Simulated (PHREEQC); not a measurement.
Predominance of As at 10 °C: total As 4e-05 mol/kgw, S(6) 0.0013, in an inert sodium salt; pH is set by adding NaOH or an inert acid, and the ionic strength runs from 0.10 to 0.23 mol/kgw over the map. No CO2 enters from the air. The second axis is pe, inside the stability field of water, with full redox equilibrium; S(-2) is shut off. Solids allowed: Arsenolite, As_native. Others were left out.  Each point names the form that holds most of the As.

Computed with PHREEQC (ion-association model, wateq4f.dat).

Problem. At pe = -2, how does the predominant form change with pH (grid from 3 to 13, step 1)?

Solution. As_native (solid) at pH 3 to 4; H3AsO3 (aq) at pH 5 to 8; HAsO4-2 at pH 9 to 11; AsO4-3 at pH 12 to 13.

Problem. At pe = 11, how does the predominant form change with pH (grid from 1 to 10, step 1)?

Solution. H3AsO4 (aq) at pH 1 to 2; H2AsO4- at pH 3 to 6; HAsO4-2 at pH 7 to 10.

Phases and species missing from the database can't appear, and slow reactions may keep a real system off this map. At this temperature some constants are extrapolated from 25 °C, and those without enthalpy data are left unchanged.
